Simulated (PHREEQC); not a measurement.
Part of a PHREEQC output (ion-association model, phreeqc.dat) (species under 1e-09 mol/kgw left out):

```
Initial solution 1.

-----------------------------Solution composition------------------------------

	Elements           Molality       Moles

	Cl                1.360e-03   1.360e-03
	Fe(2)             2.900e-03   2.900e-03
	Na                2.200e-04   2.200e-04
	S(6)              2.900e-03   2.900e-03
	Zn                6.800e-04   6.800e-04

----------------------------Description of solution----------------------------

                                       pH  =   8.072      Charge balance
                                       pe  =   4.000
    Specific Conductance (µS/cm,  25°C)  = 698
                        Density (g/cm³)  =   0.99758
                               Volume (L)  =   1.00297
                        Activity of water  =   1.000
                 Ionic strength (mol/kgw)  =   1.129e-02
                       Mass of water (kg)  =   1.000e+00
                 Total alkalinity (eq/kg)  =   2.200e-04
                       Temperature (°C)  =  25.00
                  Electrical balance (eq)  =   5.401e-18
 Percent error, 100*(Cat-|An|)/(Cat+|An|)  =   0.00
                               Iterations  =  12
                                  Total H  = 1.110127e+02
                                  Total O  = 5.551804e+01

----------------------------Distribution of species----------------------------

                                               Log       Log       Log    mole V
   Species          Molality    Activity  Molality  Activity     Gamma  cm³/mol

   OH-             1.335e-06   1.195e-06    -5.874    -5.923    -0.048     -4.03
   H+              9.315e-09   8.471e-09    -8.031    -8.072    -0.041      0.00
   H2O             5.551e+01   9.999e-01     1.744    -0.000     0.000     18.07
Cl            1.360e-03
   Cl-             1.354e-03   1.213e-03    -2.868    -2.916    -0.048     18.14
   FeCl+           2.964e-06   2.658e-06    -5.528    -5.575    -0.047     (0)
   ZnOHCl          1.446e-06   1.450e-06    -5.840    -5.839     0.001     (0)
   ZnCl+           1.114e-06   9.986e-07    -5.953    -6.001    -0.048    -13.88
   ZnCl2           1.265e-09   1.268e-09    -8.898    -8.897     0.001    102.03
Fe(2)         2.900e-03
   Fe+2            2.399e-03   1.588e-03    -2.620    -2.799    -0.179    -21.91
   FeSO4           4.325e-04   4.337e-04    -3.364    -3.363     0.001     18.97
   FeOH+           6.590e-05   5.926e-05    -4.181    -4.227    -0.046     (0)
   FeCl+           2.964e-06   2.658e-06    -5.528    -5.575    -0.047     (0)
   Fe(OH)2         5.938e-08   5.953e-08    -7.226    -7.225     0.001     (0)
Na            2.200e-04
   Na+             2.183e-04   1.962e-04    -3.661    -3.707    -0.047     -1.37
   NaSO4-          1.677e-06   1.510e-06    -5.775    -5.821    -0.046     14.38
S(6)          2.900e-03
   SO4-2           2.352e-03   1.536e-03    -2.629    -2.814    -0.185     14.79
   FeSO4           4.325e-04   4.337e-04    -3.364    -3.363     0.001     18.97
   ZnSO4           1.099e-04   1.101e-04    -3.959    -3.958     0.001     21.71
   Zn(SO4)2-2      2.125e-06   1.375e-06    -5.673    -5.862    -0.189    -12.78
   NaSO4-          1.677e-06   1.510e-06    -5.775    -5.821    -0.046     14.38
   HSO4-           1.411e-09   1.265e-09    -8.851    -8.898    -0.047     40.35
Zn            6.800e-04
   Zn+2            4.678e-04   3.059e-04    -3.330    -3.514    -0.185    -25.13
   ZnSO4           1.099e-04   1.101e-04    -3.959    -3.958     0.001     21.71
   Zn(OH)2         5.351e-05   5.364e-05    -4.272    -4.270     0.001     (0)
   ZnOH+           4.413e-05   3.958e-05    -4.355    -4.402    -0.047     (0)
   Zn(SO4)2-2      2.125e-06   1.375e-06    -5.673    -5.862    -0.189    -12.78
   ZnOHCl          1.446e-06   1.450e-06    -5.840    -5.839     0.001     (0)
   ZnCl+           1.114e-06   9.986e-07    -5.953    -6.001    -0.048    -13.88
   Zn(OH)3-        2.232e-08   2.002e-08    -7.651    -7.698    -0.047     (0)
   ZnCl2           1.265e-09   1.268e-09    -8.898    -8.897     0.001    102.03

------------------------------Saturation indices-------------------------------

  Phase               SI** log IAP   log K(298 K,   1 atm)

  H2(g)           -24.19    -27.29   -3.10  H2
  H2O(g)           -1.50     -0.00    1.50  H2O
  Halite           -8.19     -6.62    1.57  NaCl
  Melanterite      -3.40     -5.61   -2.21  FeSO4:7H2O
  O2(g)           -34.90    -37.79   -2.89  O2
  Zn(OH)2(e)        1.13     12.63   11.50  Zn(OH)2

**For a gas, SI = log10(fugacity). Fugacity = pressure * phi / 1 atm.
  For ideal gases, phi = 1.
```

### Question
What share of the Zn does its main species hold, and what mean charge does dissolved Zn carry?

### Answer
Zn+2 holds 69 % of the Zn; over all its species the charge per Zn is 1.44.

This is a speciation only: nothing precipitates in the calculation. The solution is supersaturated, for example in Zn(OH)2(e), so a real one may precipitate; this is no full list. Rows of some solids may be left out of the saturation table. The pe isn't typed and stays at its default of 4, so the indices of metals, sulfur and redox gases mean little.
